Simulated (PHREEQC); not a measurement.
PHREEQC input (ion-association model, wateq4f.dat):

```
SOLUTION 1
  temp 25
  units mol/kgw
  pH 7 charge
  S(6) 0.37
  Fe(2) 0.2
  Cl 0.00171
  Ca 0.00078
  Na 0.34
END
```

Output (species under 1e-08 mol/kgw left out):

```
Initial solution 1.

-----------------------------Solution composition------------------------------

	Elements           Molality       Moles

	Ca                7.800e-04   7.800e-04
	Cl                1.710e-03   1.710e-03
	Fe(2)             2.000e-01   2.000e-01
	Na                3.400e-01   3.400e-01
	S(6)              3.700e-01   3.700e-01

----------------------------Description of solution----------------------------

                                       pH  =   4.719      Charge balance
                                       pe  =   4.000
                        Activity of water  =   0.987
                 Ionic strength (mol/kgw)  =   7.701e-01
                       Mass of water (kg)  =   1.000e+00
                 Total alkalinity (eq/kg)  =  -1.500e-04
                       Temperature (°C)  =  25.00
                  Electrical balance (eq)  =  -2.537e-14
 Percent error, 100*(Cat-|An|)/(Cat+|An|)  =  -0.00
                               Iterations  =   7
                                  Total H  = 1.110126e+02
                                  Total O  = 5.698622e+01

----------------------------Distribution of species----------------------------

                                               Log       Log       Log    mole V
   Species          Molality    Activity  Molality  Activity     Gamma  cm³/mol

   H+              2.542e-05   1.908e-05    -4.595    -4.719    -0.125      0.00
   H2O             5.551e+01   9.873e-01     1.744    -0.006     0.000     18.07
Ca            7.800e-04
   CaSO4           4.650e-04   5.552e-04    -3.333    -3.256     0.077     (0)
   Ca+2            3.149e-04   7.798e-05    -3.502    -4.108    -0.606     (0)
   CaHSO4+         8.191e-08   6.206e-08    -7.087    -7.207    -0.121     (0)
Cl            1.710e-03
   Cl-             1.666e-03   1.024e-03    -2.778    -2.990    -0.211     (0)
   FeCl+           4.381e-05   2.873e-05    -4.358    -4.542    -0.183     (0)
Fe(2)         2.000e-01
   FeSO4           1.080e-01   1.289e-01    -0.967    -0.890     0.077     (0)
   Fe+2            9.198e-02   2.031e-02    -1.036    -1.692    -0.656     (0)
   FeCl+           4.381e-05   2.873e-05    -4.358    -4.542    -0.183     (0)
   FeHSO4+         2.134e-05   1.617e-05    -4.671    -4.791    -0.121     (0)
   FeOH+           5.070e-07   3.324e-07    -6.295    -6.478    -0.183     (0)
Na            3.400e-01
   Na+             2.859e-01   2.023e-01    -0.544    -0.694    -0.150     (0)
   NaSO4-          5.415e-02   3.618e-02    -1.266    -1.441    -0.175     (0)
S(6)          3.700e-01
   SO4-2           2.073e-01   3.568e-02    -0.683    -1.448    -0.764     (0)
   FeSO4           1.080e-01   1.289e-01    -0.967    -0.890     0.077     (0)
   NaSO4-          5.415e-02   3.618e-02    -1.266    -1.441    -0.175     (0)
   CaSO4           4.650e-04   5.552e-04    -3.333    -3.256     0.077     (0)
   HSO4-           1.037e-04   6.620e-05    -3.984    -4.179    -0.195     (0)
   FeHSO4+         2.134e-05   1.617e-05    -4.671    -4.791    -0.121     (0)
   CaHSO4+         8.191e-08   6.206e-08    -7.087    -7.207    -0.121     (0)

------------------------------Saturation indices-------------------------------

  Phase               SI** log IAP   log K(298 K,   1 atm)

  Gypsum           -0.99     -5.57   -4.58  CaSO4:2H2O
  H2(g)           -17.44    -20.59   -3.15  H2
  H2O(g)           -1.52     -0.01    1.51  H2O
  Halite           -5.27     -3.68    1.58  NaCl
  Melanterite      -0.97     -3.18   -2.21  FeSO4:7H2O
  Mirabilite       -1.78     -2.89   -1.11  Na2SO4:10H2O
  O2(g)           -48.32    -51.21   -2.89  O2
  Portlandite     -17.48      5.32   22.80  Ca(OH)2
  Thenardite       -2.66     -2.84   -0.18  Na2SO4

**For a gas, SI = log10(fugacity). Fugacity = pressure * phi / 1 atm.
  For ideal gases, phi = 1.
```

No solid was allowed to form. Caution: at this ionic strength the ion-association model is outside its range; a Pitzer model would be the better tool where its parameters exist. Rows of some solids may be left out of the saturation table. The pe isn't typed and stays at its default of 4, so the indices of metals, sulfur and redox gases mean little.
